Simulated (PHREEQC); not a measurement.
PHREEQC input (ion-association model, phreeqc.dat):

```
SOLUTION 1
  temp 25
  units mol/kgw
  pH 7 charge
  Cl 1.41
  Cu(2) 0.44
  N(5) 1.3
  K 0.53
END
```

Output (species under 1e-12 mol/kgw left out):

```
Initial solution 1.

-----------------------------Solution composition------------------------------

	Elements           Molality       Moles

	Cl                1.410e+00   1.410e+00
	Cu(2)             4.400e-01   4.400e-01
	K                 5.300e-01   5.300e-01
	N(5)              1.300e+00   1.300e+00

----------------------------Description of solution----------------------------

                                       pH  =   0.030      Charge balance
                                       pe  =   4.000
    Specific Conductance (µS/cm,  25°C)  = 328087
                        Density (g/cm³)  =   1.10557
                               Volume (L)  =   1.06786
                        Activity of water  =   0.919
                 Ionic strength (mol/kgw)  =   2.794e+00
                       Mass of water (kg)  =   1.000e+00
                 Total alkalinity (eq/kg)  =  -1.300e+00
                       Temperature (°C)  =  25.00
                  Electrical balance (eq)  =   6.290e-14
 Percent error, 100*(Cat-|An|)/(Cat+|An|)  =   0.00
                               Iterations  =  10
                                  Total H  = 1.123124e+02
                                  Total O  = 5.940622e+01

----------------------------Distribution of species----------------------------

                                               Log       Log       Log    mole V
   Species          Molality    Activity  Molality  Activity     Gamma  cm³/mol

   H+              1.300e+00   9.343e-01     0.114    -0.030    -0.143      0.00
   H2O             5.551e+01   9.185e-01     1.744    -0.037     0.000     18.07
Cl            1.410e+00
   Cl-             1.223e+00   7.084e-01     0.088    -0.150    -0.237     19.50
   CuCl+           1.530e-01   8.280e-02    -0.815    -1.082    -0.267      4.90
   CuCl2           1.655e-02   3.150e-02    -1.781    -1.502     0.279     31.02
   CuCl3-          1.463e-04   7.916e-05    -3.835    -4.101    -0.267     (0)
   CuCl4-2         2.287e-06   2.810e-07    -5.641    -6.551    -0.910     (0)
Cu(2)         4.400e-01
   Cu+2            2.703e-01   4.343e-02    -0.568    -1.362    -0.794    -24.31
   CuCl+           1.530e-01   8.280e-02    -0.815    -1.082    -0.267      4.90
   CuCl2           1.655e-02   3.150e-02    -1.781    -1.502     0.279     31.02
   CuCl3-          1.463e-04   7.916e-05    -3.835    -4.101    -0.267     (0)
   CuCl4-2         2.287e-06   2.810e-07    -5.641    -6.551    -0.910     (0)
   CuOH+           7.890e-10   4.270e-10    -9.103    -9.370    -0.267     (0)
H(0)          6.495e-12
   H2              3.247e-12   6.179e-12   -11.488   -11.209     0.279     28.61
K             5.300e-01
   K+              5.300e-01   2.981e-01    -0.276    -0.526    -0.250     10.70
N(5)          1.300e+00
   NO3-            1.300e+00   6.193e-01     0.114    -0.208    -0.322     31.28

------------------------------Saturation indices-------------------------------

  Phase               SI** log IAP   log K(298 K,   1 atm)

  H2(g)            -8.11    -11.21   -3.10  H2
  H2O(g)           -1.54     -0.04    1.50  H2O
  O2(g)           -67.14    -70.04   -2.89  O2
  Sylvite          -1.58     -0.68    0.90  KCl

**For a gas, SI = log10(fugacity). Fugacity = pressure * phi / 1 atm.
  For ideal gases, phi = 1.
```

This is a speciation only: nothing precipitates in the calculation. The ionic strength is past about 0.7 mol/kgw, beyond the range of this activity model, so the values are rough. Species that the database lacks are ignored. Rows of some solids may be left out of the saturation table. The pe isn't typed and stays at its default of 4, so the indices of metals, sulfur and redox gases mean little. The printed conductance leaves out ions that have no diffusion coefficient in the database.
